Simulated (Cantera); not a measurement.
**Dilute partial oxidation**

An isothermal, constant-pressure homogeneous reactor starts with C2H6 : O2 : N2 = 0.0032 : 0.0099 : 1 (molar parts), equivalence ratio 1.1, at 1223 K and 10.0 bar.

Detailed kinetics in Cantera: GRI-Mech 3.0 (53 species, 325 reactions).

| t (s) | x C2H6 | x O2 | x CH4 | x OH | x C2H | x CH2 |
|---|---|---|---|---|---|---|
| 3.00e-6 | 0.00316 | 0.00977 | 5.32e-10 | 2.43e-11 | <1e-12 | <1e-12 |
| 1.61e-5 | 0.00316 | 0.00977 | 1.49e-8 | 2.85e-10 | <1e-12 | <1e-12 |
| 8.66e-5 | 0.00316 | 0.00977 | 3.58e-7 | 3.55e-9 | <1e-12 | 1.66e-12 |
| 0.000465 | 0.00306 | 0.00973 | 2.56e-6 | 1.03e-7 | <1e-12 | 1.70e-11 |
| 0.00250 | 1.87e-5 | 0.00411 | 0.000271 | 2.03e-6 | 1.76e-10 | 1.90e-8 |
| 0.0134 | 1.77e-9 | 0.000553 | 4.62e-6 | 2.46e-6 | <1e-12 | 4.64e-10 |
| 0.0721 | 2.44e-11 | 8.91e-7 | 3.66e-7 | 3.58e-8 | <1e-12 | <1e-12 |
| 0.387 | 6.39e-12 | 1.32e-7 | 3.58e-7 | 5.19e-9 | <1e-12 | <1e-12 |
| 2.08 | <1e-12 | 2.01e-8 | 3.57e-7 | 8.71e-10 | <1e-12 | <1e-12 |
| 11.2 | <1e-12 | 2.22e-9 | 3.57e-7 | 2.66e-10 | <1e-12 | <1e-12 |
| 60.0 | <1e-12 | 1.59e-12 | 3.56e-7 | 2.07e-10 | <1e-12 | <1e-12 |
x: mole fraction; the columns are a selection and need not sum to one.

Equilibrium at this temperature and pressure: C2H6 <1e-12, O2 <1e-12, CH4 9.39e-12, OH 1.91e-10, C2H <1e-12, CH2 <1e-12 (gas phase only).
